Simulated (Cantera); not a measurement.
Predominance diagram of Zr at 700 K against the partial pressures of O2 and N2 (log10, bar). Standard-state values (1 bar) from the NASA 1993 polynomials, evaluated with Cantera. Candidates: Zr(α), ZrN(s), ZrO2(monoclinic). Only these pure phases compete in this equilibrium. ZrN: taken at fixed stoichiometry.

Which phase is stable at these pairs, and which metal-bearing vapour leads over it? (-4.3, -4.4); (-12.9, -24.4); (-8.6, -19.9); (-30, -8.9); (-55.7, -8.9); (-38.6, -31); (-12.9, -26.6)


```csv
log p(O2),log p(N2),phase,chief vapour,log p (bar)
-4.3,-4.4,ZrO2(monoclinic),ZrO2,-49.1
-12.9,-24.4,ZrO2(monoclinic),ZrO2,-49.1
-8.6,-19.9,ZrO2(monoclinic),ZrO2,-49.1
-30,-8.9,ZrO2(monoclinic),ZrO2,-49.1
-55.7,-8.9,ZrN(s),ZrO,-47.5
-38.6,-31,ZrO2(monoclinic),ZrO2,-49.1
-12.9,-26.6,ZrO2(monoclinic),ZrO2,-49.1
```
